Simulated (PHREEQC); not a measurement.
Dissolve 0.0026 mol HF, 0.02 mol AlCl3 and 0.021 mol MnSO4 per kg of water at 20 °C. Closed to the air; pH follows from the charge balance.

Equilibrium calculation in PHREEQC: ion-association model, wateq4f.dat.

Problem. Give the saturation index SI = log(IAP/K) of Al(OH)3(a) (Al(OH)3), Gibbsite (Al(OH)3), Boehmite (AlOOH), before anything precipitates. Which could form?

Solution. Al(OH)3(a) -5.82; Gibbsite -3.08; Boehmite -3.62. All of them are undersaturated. (pH 2.76.)

Fluoro complexes past AlF4- and FeF3 are missing from the database.
